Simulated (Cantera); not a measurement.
Input: 1 mol Si, 3.8 mol HBr, held at 600 Pa.

Cantera equilibrium calculation (NASA polynomials, part measured and part estimated; ideal gas, pure solids and liquids). Candidate condensed phases: Br2, Si; 19 gas species. Kinetics and transport are ignored.

Task: What share of the Si ends up in condensed phases as a function of T (°C), at 452, 602, 752, 902, 1052, 1202, 1352?

Result: 
| T (°C) | Si condensed (%) | as |
|---|---|---|
| 452 | 4.8 | Si(s) |
| 602 | 6.2 | Si(s) |
| 752 | 8.5 | Si(s) |
| 902 | 0.0 | - |
| 1052 | 0.0 | - |
| 1202 | 0.0 | - |
| 1352 | 0.0 | - |
